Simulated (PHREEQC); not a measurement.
Part of a PHREEQC output (ion-association model, phreeqc.dat) (species under 1e-09 mol/kgw left out):

```
Initial solution 1.

-----------------------------Solution composition------------------------------

	Elements           Molality       Moles

	Cl                7.190e-02   7.190e-02
	Fe(3)             7.300e-03   7.300e-03

----------------------------Description of solution----------------------------

                                       pH  =   1.373      Charge balance
                                       pe  =   4.000
    Specific Conductance (µS/cm,  81°C)  = 49177
                        Density (g/cm³)  =   0.97298
                               Volume (L)  =   1.03089
                        Activity of water  =   0.998
                 Ionic strength (mol/kgw)  =   7.760e-02
                       Mass of water (kg)  =   1.000e+00
                 Total alkalinity (eq/kg)  =  -6.460e-02
                       Temperature (°C)  =  81.00
                  Electrical balance (eq)  =   6.768e-16
 Percent error, 100*(Cat-|An|)/(Cat+|An|)  =   0.00
                               Iterations  =  23
                                  Total H  = 1.110658e+02
                                  Total O  = 5.550790e+01

----------------------------Distribution of species----------------------------

                                               Log       Log       Log    mole V
   Species          Molality    Activity  Molality  Activity     Gamma  cm³/mol

   H+              5.168e-02   4.237e-02    -1.287    -1.373    -0.086      0.00
   H2O             5.551e+01   9.979e-01     1.744    -0.001     0.000     18.55
Cl            7.190e-02
   Cl-             6.749e-02   5.149e-02    -1.171    -1.288    -0.118     17.69
   FeCl+2          4.207e-03   1.550e-03    -2.376    -2.810    -0.434     (0)
   FeCl2+          1.027e-04   8.000e-05    -3.989    -4.097    -0.108     (0)
   FeCl3           4.046e-07   4.119e-07    -6.393    -6.385     0.008     (0)
Fe(3)         7.300e-03
   FeCl+2          4.207e-03   1.550e-03    -2.376    -2.810    -0.434     (0)
   FeOH+2          1.481e-03   5.458e-04    -2.829    -3.263    -0.434     (0)
   Fe+3            1.337e-03   2.237e-04    -2.874    -3.650    -0.777     (0)
   FeCl2+          1.027e-04   8.000e-05    -3.989    -4.097    -0.108     (0)
   Fe2(OH)2+4      6.927e-05   1.143e-06    -4.159    -5.942    -1.783     (0)
   Fe(OH)2+        3.245e-05   2.544e-05    -4.489    -4.594    -0.106     (0)
   FeCl3           4.046e-07   4.119e-07    -6.393    -6.385     0.008     (0)
   Fe3(OH)4+5      4.782e-08   7.840e-11    -7.320   -10.106    -2.785     (0)

------------------------------Saturation indices-------------------------------

  Phase               SI** log IAP   log K(354 K,   1 atm)

  Fe(OH)3(a)       -4.43      0.47    4.89  Fe(OH)3
  Goethite          3.14      0.47   -2.68  FeOOH
  H2(g)           -10.97    -14.10   -3.13  H2
  H2O(g)           -0.32     -0.00    0.32  H2O
  Hematite          8.52      0.93   -7.58  Fe2O3
  O2(g)           -45.86    -48.97   -3.11  O2

**For a gas, SI = log10(fugacity). Fugacity = pressure * phi / 1 atm.
  For ideal gases, phi = 1.
```

Q: What share of the Fe does its main species hold, and what mean charge does dissolved Fe carry?

A: FeCl+2 holds 58 % of the Fe; over all its species the charge per Fe is 2.16.

Precipitation was switched off in this run. Examples of supersaturated solids here: Hematite (slow to form), Goethite (slow to form). Others may be too. At this temperature some constants are extrapolated from 25 °C, and those without enthalpy data are left unchanged. Rows of some solids may be left out of the saturation table. The pe isn't typed and stays at its default of 4, so the indices of metals, sulfur and redox gases mean little. The printed conductance leaves out ions that have no diffusion coefficient in the database. Solids whose constants lack an enthalpy keep their 25 °C log K in the table.
